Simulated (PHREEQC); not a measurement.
NH3 is added in steps, without added water, to 1 kg of water holding 0.016 mol CsCl and 3.8e-06 mol Na2SiF6, at 11 °C. Oxygen is held at 0.21 atm. No CO2 enters from the air. Nothing may precipitate in this run.

Base run: PHREEQC, ion-association model, wateq4f.dat. Each further column changes one thing. The table gives H3SiO4- (mol/kgw).

```csv
NH3 added (mol),base,metal-ligand complexes left out,Debye-Hückel limiting law,Davies equation for every ion,all activity coefficients set to 1
0,2.79e-11,2.79e-11,2.95e-11,2.83e-11,2.22e-11
8.25e-06,6.10e-11,6.10e-11,6.44e-11,6.19e-11,[?]
1.65e-05,7.00e-8,7.00e-8,7.04e-8,7.01e-8,[?]
2.75e-05,5.11e-7,5.11e-7,5.14e-7,5.12e-7,4.86e-7
3.575e-05,7.39e-7,7.39e-7,7.43e-7,7.40e-7,7.05e-7
4.4e-05,9.18e-7,9.18e-7,9.23e-7,9.19e-7,[?]
5.225e-05,1.06e-6,1.06e-6,1.07e-6,1.06e-6,1.02e-6
6.05e-05,1.19e-6,1.19e-6,1.19e-6,1.19e-6,1.14e-6
7.15e-05,1.32e-6,1.32e-6,1.33e-6,1.33e-6,1.27e-6
7.975e-05,1.41e-6,1.41e-6,1.42e-6,1.41e-6,1.36e-6
8.8e-05,1.49e-6,1.49e-6,1.50e-6,1.49e-6,1.44e-6
```

Problem. Fill in the missing entries.

Solution. 
- 8.25e-06, all activity coefficients set to 1: 4.85e-11
- 1.65e-05, all activity coefficients set to 1: 6.63e-8
- 4.4e-05, all activity coefficients set to 1: 8.77e-7

Constants without temperature data keep their 25 °C values here. SiF6-2 is the database's only silicon fluoride.
